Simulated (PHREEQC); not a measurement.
PHREEQC input (ion-association model, wateq4f.dat):

```
SOLUTION 1
  temp 25
  units mol/kgw
  pH 7 charge
  Cl 0.203
  Cu(2) 0.055
  Fe(3) 0.031
END
```

Output (species under 1e-08 mol/kgw left out):

```
Initial solution 1.

-----------------------------Solution composition------------------------------

	Elements           Molality       Moles

	Cl                2.030e-01   2.030e-01
	Cu(2)             5.500e-02   5.500e-02
	Fe(3)             3.100e-02   3.100e-02

----------------------------Description of solution----------------------------

                                       pH  =   2.152      Charge balance
                                       pe  =   4.000
                        Activity of water  =   0.995
                 Ionic strength (mol/kgw)  =   2.820e-01
                       Mass of water (kg)  =   1.000e+00
                 Total alkalinity (eq/kg)  =  -6.200e-02
                       Temperature (°C)  =  25.00
                  Electrical balance (eq)  =   2.763e-13
 Percent error, 100*(Cat-|An|)/(Cat+|An|)  =   0.00
                               Iterations  =  12
                                  Total H  = 1.110304e+02
                                  Total O  = 5.551519e+01

----------------------------Distribution of species----------------------------

                                               Log       Log       Log    mole V
   Species          Molality    Activity  Molality  Activity     Gamma  cm³/mol

   H+              8.978e-03   7.043e-03    -2.047    -2.152    -0.105      0.00
   H2O             5.551e+01   9.954e-01     1.744    -0.002     0.000     18.07
Cl            2.030e-01
   Cl-             1.786e-01   1.225e-01    -0.748    -0.912    -0.164     (0)
   FeCl+2          1.221e-02   3.221e-03    -1.913    -2.492    -0.579     (0)
   CuCl+           6.747e-03   4.672e-03    -2.171    -2.330    -0.160     (0)
   FeCl2+          2.398e-03   1.762e-03    -2.620    -2.754    -0.134     (0)
   CuCl2           2.879e-04   3.073e-04    -3.541    -3.512     0.028     (0)
   FeCl3           2.022e-05   2.158e-05    -4.694    -4.666     0.028     (0)
   CuCl3-          1.928e-07   1.335e-07    -6.715    -6.875    -0.160     (0)
Cu(2)         5.500e-02
   Cu+2            4.797e-02   1.418e-02    -1.319    -1.848    -0.529     (0)
   CuCl+           6.747e-03   4.672e-03    -2.171    -2.330    -0.160     (0)
   CuCl2           2.879e-04   3.073e-04    -3.541    -3.512     0.028     (0)
   CuCl3-          1.928e-07   1.335e-07    -6.715    -6.875    -0.160     (0)
   CuOH+           2.893e-08   2.004e-08    -7.539    -7.698    -0.160     (0)
Fe(3)         3.100e-02
   FeCl+2          1.221e-02   3.221e-03    -1.913    -2.492    -0.579     (0)
   Fe+3            7.737e-03   8.711e-04    -2.111    -3.060    -0.948     (0)
   FeOH+2          3.013e-03   7.949e-04    -2.521    -3.100    -0.579     (0)
   FeCl2+          2.398e-03   1.762e-03    -2.620    -2.754    -0.134     (0)
   Fe2(OH)2+4      2.348e-03   1.701e-05    -2.629    -4.769    -2.140     (0)
   Fe3(OH)4+5      2.917e-04   1.322e-07    -3.535    -6.879    -3.344     (0)
   Fe(OH)2+        5.128e-05   3.720e-05    -4.290    -4.429    -0.139     (0)
   FeCl3           2.022e-05   2.158e-05    -4.694    -4.666     0.028     (0)

------------------------------Saturation indices-------------------------------

  Phase               SI** log IAP   log K(298 K,   1 atm)

  Atacamite        -5.50      1.84    7.34  Cu2(OH)3Cl
  Cu(OH)2          -6.19      2.45    8.64  Cu(OH)2
  Fe(OH)2.7Cl.3     5.51      2.47   -3.04  Fe(OH)2.7Cl0.3
  Fe(OH)3(a)       -1.50      3.39    4.89  Fe(OH)3
  Goethite          4.39      3.39   -1.00  FeOOH
  H2(g)           -12.30    -15.45   -3.15  H2
  H2O(g)           -1.51     -0.00    1.51  H2O
  Hematite         10.80      6.79   -4.01  Fe2O3
  Maghemite         0.40      6.79    6.39  Fe2O3
  Melanothallite   -7.40     -3.67    3.73  CuCl2
  O2(g)           -58.58    -61.48   -2.89  O2
  Tenorite         -5.17      2.45    7.62  CuO

**For a gas, SI = log10(fugacity). Fugacity = pressure * phi / 1 atm.
  For ideal gases, phi = 1.
```

This is a speciation only: nothing precipitates in the calculation. Examples of supersaturated solids here: Hematite (slow to form), Goethite (slow to form). Others may be too. Rows of some solids may be left out of the saturation table. The pe isn't typed and stays at its default of 4, so the indices of metals, sulfur and redox gases mean little.
